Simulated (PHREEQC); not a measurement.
A made-up water analysis in mmol/kgw, 40 °C, pH 6.52:

```json
[
 {"constituent": "Na", "mmol/kgw": "174"},
 {"constituent": "K", "mmol/kgw": "57.8"},
 {"constituent": "Ca", "mmol/kgw": "19.8"},
 {"constituent": "Mg", "mmol/kgw": "24.8"},
 {"constituent": "Cl", "mmol/kgw": "313"},
 {"constituent": "S(6)", "mmol/kgw": "9.22"},
 {"constituent": "Alkalinity (meq/kgw)", "mmol/kgw": "0.0933"},
 {"constituent": "Ba", "mmol/kgw": "0.02"},
 {"constituent": "Sr", "mmol/kgw": "1.23"}
]
```

Valence states are taken as typed.

Computed with PHREEQC (Pitzer model, pitzer.dat).

Question: The ionic strength comes out as 0.383 mol/kgw. What activity coefficients do SO4-2, Mg+2, Ba+2, Ca+2, Sr+2 get?

Answer: SO4-2 0.12, Mg+2 0.26, Ba+2 0.22, Ca+2 0.24, Sr+2 0.25. Single-ion values are on the MacInnes scale.

No solid was allowed to form. Saturation is exceeded, for instance for Barite, Celestite; the values hold only as long as no solid forms. At this temperature some constants are extrapolated from 25 °C, and those without enthalpy data are left unchanged.
